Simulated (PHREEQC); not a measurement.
Ca(OH)2 is added in steps, without added water, to 1 kg of water holding 0.014 mol/kgw HF, 0.039 mol/kgw NaF and 3.7e-07 mol/kgw H4SiO4, at 25 °C. Oxygen alone is held at its pressure in air (log pO2 = -0.68). CO2 from the air is kept out. Only these solids could form: Fluorite, Portlandite, Quartz.

Base run: PHREEQC, ion-association model, wateq4f.dat. Each further column changes one thing. The table gives pH.

```
Ca(OH)2 added (mol)   base  NaF replaced by NaHSO4 at the same molality  diluted 2-fold with water  NaF left out  no solid may form
-------------------  -----  -------------------------------------------  -------------------------  ------------  -----------------
0                     3.60                                         1.74                        ___          2.57               3.60
0.0039                3.95                                          ___                      10.84          2.77               4.03
0.0091               11.54                                          ___                      11.99         11.57              11.50
0.013                12.00                                         1.97                      12.22         12.00              11.95
0.0169               12.21                                         2.12                      12.34         12.19              12.15
0.0221               12.40                                         2.47                      12.46         12.36              12.32
0.026                12.50                                          ___                      12.53         12.44              12.41
```

Some entries are withheld; supply them.


- 0, diluted 2-fold with water: 3.61
- 0.0039, NaF replaced by NaHSO4 at the same molality: 1.77
- 0.0091, NaF replaced by NaHSO4 at the same molality: 1.86
- 0.026, NaF replaced by NaHSO4 at the same molality: 3.41

SiF6-2 is the database's only silicon fluoride. wateq4f.dat counts part of the HF as a dimer, H2F2, which phreeqc.dat doesn't know; its constant is uncertain. In at least one series the solution becomes supersaturated in solids that the run did not let form, among them Fluorite. Solids allowed in the column 'NaF replaced by NaHSO4 at the same molality': Gypsum, Fluorite, Portlandite, Quartz, Mirabilite.
